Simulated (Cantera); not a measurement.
A perfectly stirred reactor is fed with C2H6 : O2 : N2 = 1 : 2.92 : 11 (molar parts), equivalence ratio 1.2, at 101000 Pa; it is adiabatic with a 650 K inlet, and is followed from long to short residence time, starting on the burning branch (τ in s: 0.045, 0.016, 0.0055, 0.0019, 0.00067, 0.00024, 8.2e-05, 2.9e-05, 1e-05).

Detailed kinetics in Cantera: GRI-Mech 3.0 (53 species, 325 reactions).

Task: What does this change do: pressure from 101000 Pa to 1000000 Pa?

Result: 
```csv
quantity,before,after
"blow-out, bracketed by the residence times tried","burning at 82.0 µs, out at 29.0 µs","burning at 29.0 µs, out at 10.0 µs"
x(C2H6) at τ = 45.0 ms,2.83e-7,6.44e-8
x(O2) at τ = 45.0 ms,0.00138,0.000169
x(NO) at τ = 45.0 ms,0.000996,0.000505
x(N2O) at τ = 45.0 ms,6.48e-8,8.55e-8
x(H2) at τ = 45.0 ms,0.0218,0.0204
x(C2H6) at τ = 0.670 ms,1.46e-5,3.47e-6
x(O2) at τ = 0.670 ms,0.00707,0.00129
x(NO) at τ = 0.670 ms,0.000373,0.000620
x(N2O) at τ = 0.670 ms,6.28e-8,1.99e-7
x(H2) at τ = 0.670 ms,0.0259,0.0211
```
